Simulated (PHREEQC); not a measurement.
PHREEQC input (ion-association model, wateq4f.dat):

```
SOLUTION 1
  temp 33
  units mol/kgw
  pH 7 charge
  F 0.00906
  Si 0.00016
  N(-3) 0.00032
  B 0.37
END
```

Output (species under 1e-10 mol/kgw left out):

```
Initial solution 1.

-----------------------------Solution composition------------------------------

	Elements           Molality       Moles

	B                 3.700e-01   3.700e-01
	F                 9.060e-03   9.060e-03
	N(-3)             3.200e-04   3.200e-04
	Si                1.600e-04   1.600e-04

----------------------------Description of solution----------------------------

                                       pH  =   2.592      Charge balance
                                       pe  =   4.000
                        Activity of water  =   0.994
                 Ionic strength (mol/kgw)  =   3.029e-03
                       Mass of water (kg)  =   1.000e+00
                 Total alkalinity (eq/kg)  =  -8.740e-03
                       Temperature (°C)  =  33.00
                  Electrical balance (eq)  =   4.996e-15
 Percent error, 100*(Cat-|An|)/(Cat+|An|)  =   0.00
                               Iterations  =   8
                                  Total H  = 1.121225e+02
                                  Total O  = 5.661158e+01

----------------------------Distribution of species----------------------------

                                               Log       Log       Log    mole V
   Species          Molality    Activity  Molality  Activity     Gamma  cm³/mol

   H+              2.709e-03   2.560e-03    -2.567    -2.592    -0.024      0.00
   H2O             5.551e+01   9.936e-01     1.744    -0.003     0.000     18.11
B             3.700e-01
   H3BO3           3.672e-01   3.674e-01    -0.435    -0.435     0.000     (0)
   BF2(OH)2-       1.317e-03   1.237e-03    -2.880    -2.907    -0.027     (0)
   BF4-            9.567e-04   8.986e-04    -3.019    -3.046    -0.027     (0)
   BF3OH-          5.452e-04   5.120e-04    -3.263    -3.291    -0.027     (0)
   BF(OH)3-        2.854e-05   2.681e-05    -4.545    -4.572    -0.027     (0)
   H2BO3-          1.014e-07   9.520e-08    -6.994    -7.021    -0.027     (0)
F             9.060e-03
   BF2(OH)2-       1.317e-03   1.237e-03    -2.880    -2.907    -0.027     (0)
   BF4-            9.567e-04   8.986e-04    -3.019    -3.046    -0.027     (0)
   HF              7.502e-04   7.508e-04    -3.125    -3.124     0.000     (0)
   BF3OH-          5.452e-04   5.120e-04    -3.263    -3.291    -0.027     (0)
   F-              1.797e-04   1.689e-04    -3.746    -3.772    -0.027     (0)
   BF(OH)3-        2.854e-05   2.681e-05    -4.545    -4.572    -0.027     (0)
   H2F2            1.095e-06   1.096e-06    -5.960    -5.960     0.000     (0)
   HF2-            5.464e-07   5.137e-07    -6.262    -6.289    -0.027     (0)
   SiF6-2          1.539e-07   1.210e-07    -6.813    -6.917    -0.104     (0)
N(-3)         3.200e-04
   NH4+            3.200e-04   3.010e-04    -3.495    -3.521    -0.027     (0)
   NH3             1.161e-10   1.161e-10    -9.935    -9.935     0.000     (0)
Si            1.600e-04
   H4SiO4          1.598e-04   1.600e-04    -3.796    -3.796     0.000     (0)
   SiF6-2          1.539e-07   1.210e-07    -6.813    -6.917    -0.104     (0)

------------------------------Saturation indices-------------------------------

  Phase               SI** log IAP   log K(306 K,   1 atm)

  Chalcedony       -0.33     -3.79   -3.46  SiO2
  Cristobalite     -0.31     -3.79   -3.48  SiO2
  H2(g)           -13.18    -16.37   -3.18  H2
  H2O(g)           -1.31     -0.00    1.31  H2O
  NH3(g)          -11.55     -9.94    1.61  NH3
  O2(g)           -54.19    -57.14   -2.95  O2
  Quartz            0.08     -3.79   -3.87  SiO2
  Silicagel        -0.86     -3.79   -2.93  SiO2
  SiO2(a)          -1.14     -3.79   -2.65  SiO2

**For a gas, SI = log10(fugacity). Fugacity = pressure * phi / 1 atm.
  For ideal gases, phi = 1.
```

Precipitation was switched off in this run. Saturation is exceeded, for instance for Quartz (slow to form); the values hold only as long as no solid forms. SiF6-2 is the database's only silicon fluoride. Real BF4- forms and hydrolyses slowly; the run takes it at equilibrium. Rows of some solids may be left out of the saturation table. The pe isn't typed and stays at its default of 4, so the indices of metals, sulfur and redox gases mean little. Solids whose constants lack an enthalpy keep their 25 °C log K in the table.
